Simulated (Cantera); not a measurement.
Standard-state values (1 bar) from the NASA 1993 polynomials, evaluated with Cantera. Values are per mole of reaction as written; species without (g) are pure solids or liquids, kept so even where they would boil at 1 bar.

Question: Between 623 and 1623 K, where is each reaction favourable under standard conditions?
- 3 Ca + 2 NF3(g) → N2(g) + 3 CaF2

Answer: 
- 3 Ca + 2 NF3(g) → N2(g) + 3 CaF2: ΔG° is -3264 kJ at 623 K and -3052 kJ at 1623 K; it stays negative (K > 1). ΔH° is -3355 kJ and ΔS° -187 J/K at 1623 K.
